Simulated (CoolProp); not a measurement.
CHF3 (R23) at 287.96 K and 6.48 MPa flows at 0.39 m/s in a round tube of 6 mm bore and 45 µm roughness, fully developed (64/Re and Nu = 3.66 if laminar; Colebrook and Gnielinski if turbulent). Each further row changes one setting.

The numbers come from the reference Helmholtz-energy equation of state, Penoncello 2003 in CoolProp.

```
case               Reynolds number  Darcy friction factor  pressure drop (Pa/m)  heat-transfer coefficient (W/(m² K))  mass flow (kg/h)
-----------------  ---------------  ---------------------  --------------------  ------------------------------------  ----------------
as stated                    27600                 0.0369                   461                                  2050              39.1
velocity 0.78 m/s            55100                 0.0358                  1790                                  4070              78.2
diameter 12 mm               55100                 0.0299                   186                                  1750               156
```

Viscosity comes from a separate model (Shan 2000). Thermal conductivity comes from a separate model (Shan 2000).
